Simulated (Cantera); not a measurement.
# Adiabatic ignition

An adiabatic, constant-volume homogeneous reactor starts with CH₄ : O₂ : N₂ = 1 : 1.54 : 14 (molar parts), equivalence ratio 1.3, at 1725 K and 2000000 Pa.

Computed with Cantera and GRI-Mech 3.0 (53 species, 325 reactions). The pressure lies above the range GRI-Mech 3.0 was tuned for (to about 10 atm).

```csv
t (s),T (K),P (bar),x CH₄,x O₂,x HO₂,x H₂O,x CH₂O,x H₂O₂
8.00e-6,1726,20.0,0.0597,0.0928,1.37e-5,0.000398,0.000211,3.63e-7
2.08e-5,1747,20.3,0.0550,0.0901,4.93e-5,0.00356,0.00114,1.72e-6
5.43e-5,2782,33.2,3.78e-12,0.000276,4.47e-7,0.0949,9.48e-9,1.11e-7
0.000141,2779,33.2,3.99e-12,0.000261,4.24e-7,0.0947,9.60e-9,1.07e-7
0.000368,2775,33.2,4.20e-12,0.000248,4.04e-7,0.0945,9.73e-9,1.03e-7
0.000960,2774,33.2,4.25e-12,0.000245,4.00e-7,0.0944,9.76e-9,1.02e-7
0.00250,2774,33.2,4.25e-12,0.000245,4.00e-7,0.0944,9.76e-9,1.02e-7
0.00651,2774,33.2,4.25e-12,0.000245,4.00e-7,0.0944,9.76e-9,1.02e-7
0.0170,2774,33.2,4.25e-12,0.000245,4.00e-7,0.0944,9.76e-9,1.02e-7
0.0442,2774,33.2,4.25e-12,0.000245,4.00e-7,0.0944,9.76e-9,1.02e-7
0.115,2774,33.2,4.25e-12,0.000245,4.00e-7,0.0944,9.76e-9,1.02e-7
0.300,2774,33.2,4.25e-12,0.000245,4.00e-7,0.0944,9.76e-9,1.02e-7
```
x: mole fraction; the columns are a selection and need not sum to one.

| Property | Result |
|---|---|
| time of steepest temperature rise | 35.3 µs |
| temperature at 0.300 s | 2774 K |
| equilibrium temperature | 2774 K |
| x(CH₄) at 0.300 s | 4.25e-12 (gas-phase equilibrium 4.84e-12) |
| x(O₂) at 0.300 s | 0.000245 (gas-phase equilibrium 0.000245) |
| x(HO₂) at 0.300 s | 4.00e-7 (gas-phase equilibrium 4.00e-7) |
